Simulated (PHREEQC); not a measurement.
A solution holds 21 mmol/kgw MgCl2, 4.6 mmol/kgw Na2CO3 and 17 mmol/kgw NaCl, at 20 °C. Closed to the air; pH follows from the charge balance.

Model: Pitzer model, pitzer.dat, run in PHREEQC.

Precipitation was switched off in this run.

Task: Order these Mg species by the share of Mg that they hold, largest first: MgCO3, Mg+2, MgOH+.

Result: Mg+2 (86 %), MgCO3 (13 %), MgOH+ (1.1 %)

Task: Order these C species by the share of C that they hold, largest first: MgCO3, CO3-2, HCO3-.

Result: MgCO3 (58 %), CO3-2 (32 %), HCO3- (11 %)

The pH is 10.44 and the ionic strength 0.0822 mol/kgw. The solution is supersaturated, for example in Brucite, Magnesite (slow to form), so a real one may precipitate; this is no full list.
